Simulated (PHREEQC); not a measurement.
A made-up water analysis in mmol/kgw, 25 °C, pH 6.51, pe 8.3: Na 4.61; K 1.26; Ca 5.27; Mg 10.4; Cl 3.04; S(6) 12.3; Alkalinity (meq/kgw) 8.59; Sr 0.282.

Cl is adjusted to close the charge balance.
Valence states are taken as typed.

Model: ion-association model, phreeqc.dat, run in PHREEQC.

This is a speciation only: nothing precipitates in the calculation.

Question: What ionic strength, specific conductance does the model give?

Answer: ionic strength 0.0477 mol/kgw; specific conductance 2810 µS/cm.

Question: In which forms is K present?

Answer: K+ 98 %, KSO4- 2.5 % of the K.

The solution is supersaturated, for example in Celestite, so a real one may precipitate; this is no full list.
